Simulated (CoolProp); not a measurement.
The fluid at 293.15 K and 1 MPa is compressed adiabatically to 4.44 MPa with isentropic efficiency 0.9. The same conditions are run with several fluids, on thermodynamics alone (safety and materials aside).

The numbers come from the reference Helmholtz-energy equation of state of each fluid (R13: Platzer 1990; oxygen: Schmidt 1985; sulfur hexafluoride: Guder 2009; hydrogen sulfide: Lemmon 2006; CHF3 (R23): Penoncello 2003) in CoolProp. The equations of Platzer and Polt are older, rougher fits.

| fluid | work (kJ/kg) | final temperature (K) | final phase | final density (kg/m³) |
|---|---|---|---|---|
| R13 | 36.3 | 369.7 | supercritical | 191 |
| oxygen | 157 | ? | gas | 36.7 |
| sulfur hexafluoride | 23.1 | 353.4 | supercritical | 336 |
| hydrogen sulfide | ? | ? | gas | ? |
| CHF3 (R23) | 58.3 | ? | gas | 112 |

Question: Fill in the missing entries.

Answer: 
- oxygen, final temperature (K): 462.0
- hydrogen sulfide, work (kJ/kg): 129
- hydrogen sulfide, final temperature (K): 437.0
- hydrogen sulfide, final density (kg/m³): 46.5
- CHF3 (R23), final temperature (K): 385.8

Above 300 K oxygen's equation is extrapolated.
